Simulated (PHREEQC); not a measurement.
Part of a PHREEQC output (ion-association model, phreeqc.dat) (species under 1e-09 mol/kgw left out):

```
Initial solution 1.

-----------------------------Solution composition------------------------------

	Elements           Molality       Moles

	Cl                2.200e-04   2.200e-04
	Mg                2.100e-04   2.100e-04
	Na                1.140e-02   1.140e-02
	P                 5.700e-03   5.700e-03
	S(6)              1.000e-04   1.000e-04

----------------------------Description of solution----------------------------

                                       pH  =   8.437      Charge balance
                                       pe  =   4.000
    Specific Conductance (µS/cm,  70°C)  = 2226
                        Density (g/cm³)  =   0.97854
                               Volume (L)  =   1.02278
                        Activity of water  =   1.000
                 Ionic strength (mol/kgw)  =   1.679e-02
                       Mass of water (kg)  =   1.000e+00
                 Total alkalinity (eq/kg)  =   5.700e-03
                       Temperature (°C)  =  70.00
                  Electrical balance (eq)  =  -1.231e-14
 Percent error, 100*(Cat-|An|)/(Cat+|An|)  =  -0.00
                               Iterations  =   9
                                  Total H  = 1.110182e+02
                                  Total O  = 5.552947e+01

----------------------------Distribution of species----------------------------

                                               Log       Log       Log    mole V
   Species          Molality    Activity  Molality  Activity     Gamma  cm³/mol

   OH-             5.104e-05   4.417e-05    -4.292    -4.355    -0.063     -4.08
   H+              4.121e-09   3.657e-09    -8.385    -8.437    -0.052      0.00
   H2O             5.551e+01   9.997e-01     1.744    -0.000     0.000     18.43
Cl            2.200e-04
   Cl-             2.200e-04   1.907e-04    -3.658    -3.720    -0.062     17.90
Mg            2.100e-04
   MgPO4-          1.111e-04   9.705e-05    -3.954    -4.013    -0.059     (0)
   MgHPO4          7.166e-05   7.194e-05    -4.145    -4.143     0.002     (0)
   Mg+2            2.598e-05   1.530e-05    -4.585    -4.815    -0.230    -23.20
   MgOH+           5.903e-07   5.184e-07    -6.229    -6.285    -0.056     (0)
   MgSO4           5.393e-07   5.414e-07    -6.268    -6.266     0.002      6.87
   MgH2PO4+        1.750e-07   1.529e-07    -6.757    -6.815    -0.059     (0)
Na            1.140e-02
   Na+             1.133e-02   9.866e-03    -1.946    -2.006    -0.060      0.06
   NaHPO4-         6.728e-05   5.880e-05    -4.172    -4.231    -0.059     34.21
   NaSO4-          3.999e-06   3.495e-06    -5.398    -5.457    -0.059     11.30
P             5.700e-03
   HPO4-2          5.281e-03   3.056e-03    -2.277    -2.515    -0.238      4.34
   H2PO4-          1.655e-04   1.446e-04    -3.781    -3.840    -0.059     31.95
   MgPO4-          1.111e-04   9.705e-05    -3.954    -4.013    -0.059     (0)
   MgHPO4          7.166e-05   7.194e-05    -4.145    -4.143     0.002     (0)
   NaHPO4-         6.728e-05   5.880e-05    -4.172    -4.231    -0.059     34.21
   PO4-3           2.949e-06   8.231e-07    -5.530    -6.085    -0.554    -27.87
   MgH2PO4+        1.750e-07   1.529e-07    -6.757    -6.815    -0.059     (0)
S(6)          1.000e-04
   SO4-2           9.546e-05   5.516e-05    -4.020    -4.258    -0.238     16.19
   NaSO4-          3.999e-06   3.495e-06    -5.398    -5.457    -0.059     11.30
   MgSO4           5.393e-07   5.414e-07    -6.268    -6.266     0.002      6.87

------------------------------Saturation indices-------------------------------

  Phase               SI** log IAP   log K(343 K,   1 atm)

  H2(g)           -25.06    -28.19   -3.14  H2
  H2O(g)           -0.52     -0.00    0.51  H2O
  Halite           -7.33     -5.73    1.60  NaCl
  O2(g)           -20.29    -23.38   -3.09  O2

**For a gas, SI = log10(fugacity). Fugacity = pressure * phi / 1 atm.
  For ideal gases, phi = 1.
```

Problem. What share of the Mg does its main species hold, and what mean charge does dissolved Mg carry?

Solution. MgPO4- holds 53 % of the Mg; over all its species the charge per Mg is -0.28.

No solid was allowed to form. Away from 25 °C the constants follow the database's enthalpies or fits; those with neither stay at their 25 °C values. Rows of some solids may be left out of the saturation table. The pe isn't typed and stays at its default of 4, so the indices of metals, sulfur and redox gases mean little. Solids whose constants lack an enthalpy keep their 25 °C log K in the table.
